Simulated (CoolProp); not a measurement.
The fluid at 429.18 K and 2.69 MPa expands adiabatically to 0.23 MPa with isentropic efficiency 0.8. The same conditions are run with several fluids, on thermodynamics alone (safety and materials aside).

Computed with CoolProp (reference Helmholtz-energy equation of state of each fluid (ethylene: Smukala 2000; R13: Platzer 1990; oxygen: Schmidt 1985; R115: Lemmon 2016; R1123: Akasaka 2020)). The equations of Platzer and Polt are older, rougher fits.

Q: Rank ethylene, R13, oxygen, R115, R1123 by work (kJ/kg), highest first.

A: ethylene (198), oxygen (158), R1123 (71.2), R13 (56.1), R115 (38.4)

```tsv
fluid	final temperature (K)	final density (kg/m³)
ethylene	307.3	2.56
R13	341.1	8.58
oxygen	256.7	3.46
R115	368.6	11.8
R1123	343.2	6.72
```

Above 300 K oxygen's equation is extrapolated.
